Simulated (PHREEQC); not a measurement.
Part of a PHREEQC output (ion-association model, wateq4f.dat) (species under 1e-09 mol/kgw left out):

```
Initial solution 1.

-----------------------------Solution composition------------------------------

	Elements           Molality       Moles

	C(4)              3.182e-04   3.182e-04  Equilibrium with CO2(g)
	F                 4.500e-01   4.500e-01
	Na                4.200e-01   4.200e-01
	P                 2.100e-04   2.100e-04

----------------------------Description of solution----------------------------

                                       pH  =   4.454      Charge balance
                                       pe  =   4.000
                        Activity of water  =   0.986
                 Ionic strength (mol/kgw)  =   3.852e-01
                       Mass of water (kg)  =   1.000e+00
                 Total alkalinity (eq/kg)  =  -3.021e-02
                       Total CO2 (mol/kg)  =   3.182e-04
                       Temperature (°C)  =  25.00
                  Electrical balance (eq)  =  -3.048e-11
 Percent error, 100*(Cat-|An|)/(Cat+|An|)  =  -0.00
                               Iterations  =  13
                                  Total H  = 1.110431e+02
                                  Total O  = 5.550770e+01

----------------------------Distribution of species----------------------------

                                               Log       Log       Log    mole V
   Species          Molality    Activity  Molality  Activity     Gamma  cm³/mol

   H+              4.547e-05   3.516e-05    -4.342    -4.454    -0.112      0.00
   H2O             5.551e+01   9.861e-01     1.744    -0.006     0.000     18.07
C(4)          3.182e-04
   CO2             3.116e-04   3.405e-04    -3.506    -3.468     0.039     (0)
   HCO3-           6.008e-06   4.247e-06    -5.221    -5.372    -0.151     (0)
   NaHCO3          6.022e-07   6.580e-07    -6.220    -6.182     0.039     (0)
F             4.500e-01
   F-              3.672e-01   2.400e-01    -0.435    -0.620    -0.185     (0)
   NaF             3.482e-02   3.805e-02    -1.458    -1.420     0.039     (0)
   HF2-            1.783e-02   1.165e-02    -1.749    -1.934    -0.185     (0)
   HF              1.158e-02   1.265e-02    -1.936    -1.898     0.039     (0)
   H2F2            3.819e-04   4.173e-04    -3.418    -3.380     0.039     (0)
Na            4.200e-01
   Na+             3.852e-01   2.755e-01    -0.414    -0.560    -0.145     (0)
   NaF             3.482e-02   3.805e-02    -1.458    -1.420     0.039     (0)
   NaHCO3          6.022e-07   6.580e-07    -6.220    -6.182     0.039     (0)
   NaHPO4-         1.973e-07   1.395e-07    -6.705    -6.855    -0.151     (0)
P             2.100e-04
   H2PO4-          2.080e-04   1.470e-04    -3.682    -3.833    -0.151     (0)
   HPO4-2          1.100e-06   2.596e-07    -5.959    -6.586    -0.627     (0)
   H3PO4           6.966e-07   7.612e-07    -6.157    -6.119     0.039     (0)
   NaHPO4-         1.973e-07   1.395e-07    -6.705    -6.855    -0.151     (0)

------------------------------Saturation indices-------------------------------

  Phase               SI** log IAP   log K(298 K,   1 atm)

  CO2(g)           -2.00     -3.47   -1.47  CO2
  H2(g)           -16.91    -20.06   -3.15  H2
  H2O(g)           -1.52     -0.01    1.51  H2O
  Nahcolite        -5.38     -5.93   -0.55  NaHCO3
  Natron          -11.12    -12.43   -1.31  Na2CO3:10H2O
  O2(g)           -49.38    -52.28   -2.89  O2
  Thermonatrite   -12.50    -12.37    0.12  Na2CO3:H2O
  Trona           -17.52    -18.31   -0.80  NaHCO3:Na2CO3:2H2O

**For a gas, SI = log10(fugacity). Fugacity = pressure * phi / 1 atm.
  For ideal gases, phi = 1.
```

Q: What share of the F does its main species hold, and what mean charge does dissolved F carry?

A: F- holds 82 % of the F; over all its species the charge per F is -0.86.

This is a speciation only: nothing precipitates in the calculation. H3PO4, which wateq4f.dat lacks, is added to it with the constant of phreeqc.dat. Rows of some solids may be left out of the saturation table. The pe isn't typed and stays at its default of 4, so the indices of metals, sulfur and redox gases mean little.
